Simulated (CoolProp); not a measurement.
A single-stage vapour-compression cycle with 1-butene: evaporating at 317.15 K (dew point), condensing at 342.15 K (bubble point), superheat 0 K, subcooling 0 K, compressor efficiency 0.6, no pressure losses. Each further row changes one setting.

Values from CoolProp's reference Helmholtz-energy equation of state, Lemmon 2005. It is a short technical equation, of lower accuracy than the large ones.

```csv
case,cooling COP,pressure ratio,discharge temperature (K),refrigerating effect (kJ/kg),volumetric capacity (kJ/m³)
as stated,6.59,1.84,348.6,276,3410
evaporating temperature 322.15 K,8.54,1.62,347.2,281,3960
condensing temperature 337.15 K,8.47,1.64,342.7,288,3570
subcooling 5 K,6.89,1.84,348.6,288,3570
superheat 10 K,6.67,1.84,358.7,294,3470
compressor efficiency 0.5,5.49,1.84,352.8,276,3410
```
